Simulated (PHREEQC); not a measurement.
PHREEQC input (ion-association model, wateq4f.dat):

```
SOLUTION_SPECIES
  PO4-3 + 3H+ = H3PO4  # constants of phreeqc.dat
    -log_k 21.721
    -delta_h -10.1 kJ
SOLUTION 1
  temp 60
  units mmol/kgw
  pH 7 charge
  N(-3) 2.4
  P 0.86
  K 2.58
END
```

Output (species under 1e-08 mol/kgw left out):

```
Initial solution 1.

-----------------------------Solution composition------------------------------

	Elements           Molality       Moles

	K                 2.580e-03   2.580e-03
	N(-3)             2.400e-03   2.400e-03
	P                 8.600e-04   8.600e-04

----------------------------Description of solution----------------------------

                                       pH  =   9.959      Charge balance
                                       pe  =   4.000
                        Activity of water  =   1.000
                 Ionic strength (mol/kgw)  =   3.504e-03
                       Mass of water (kg)  =   1.000e+00
                 Total alkalinity (eq/kg)  =   4.120e-03
                       Temperature (°C)  =  60.00
                  Electrical balance (eq)  =  -3.666e-18
 Percent error, 100*(Cat-|An|)/(Cat+|An|)  =  -0.00
                               Iterations  =   8
                                  Total H  = 1.110214e+02
                                  Total O  = 5.551056e+01

----------------------------Distribution of species----------------------------

                                               Log       Log       Log    mole V
   Species          Molality    Activity  Molality  Activity     Gamma  cm³/mol

   OH-             9.055e-04   8.446e-04    -3.043    -3.073    -0.030     (0)
   H2O             5.551e+01   9.999e-01     1.744    -0.000     0.000     18.32
K             2.580e-03
   K+              2.577e-03   2.404e-03    -2.589    -2.619    -0.030     (0)
   KHPO4-          3.237e-06   3.027e-06    -5.490    -5.519    -0.029     (0)
N(-3)         2.400e-03
   NH3             2.346e-03   2.346e-03    -2.630    -2.630     0.000     (0)
   NH4+            5.360e-05   5.003e-05    -4.271    -4.301    -0.030     (0)
P             8.600e-04
   HPO4-2          8.466e-04   6.458e-04    -3.072    -3.190    -0.118     (0)
   PO4-3           9.112e-06   4.954e-06    -5.040    -5.305    -0.265     (0)
   KHPO4-          3.237e-06   3.027e-06    -5.490    -5.519    -0.029     (0)
   H2PO4-          1.026e-06   9.589e-07    -5.989    -6.018    -0.029     (0)

------------------------------Saturation indices-------------------------------

  Phase               SI** log IAP   log K(333 K,   1 atm)

  H2(g)           -27.92    -31.20   -3.29  H2
  H2O(g)           -0.70     -0.00    0.70  H2O
  NH3(g)           -3.77     -2.63    1.14  NH3
  O2(g)           -16.80    -19.86   -3.06  O2

**For a gas, SI = log10(fugacity). Fugacity = pressure * phi / 1 atm.
  For ideal gases, phi = 1.
```

Precipitation was switched off in this run. H3PO4, which wateq4f.dat lacks, is added to it with the constant of phreeqc.dat. Away from 25 °C the constants follow the database's enthalpies or fits; those with neither stay at their 25 °C values. Rows of some solids may be left out of the saturation table. The pe isn't typed and stays at its default of 4, so the indices of metals, sulfur and redox gases mean little. Solids whose constants lack an enthalpy keep their 25 °C log K in the table.
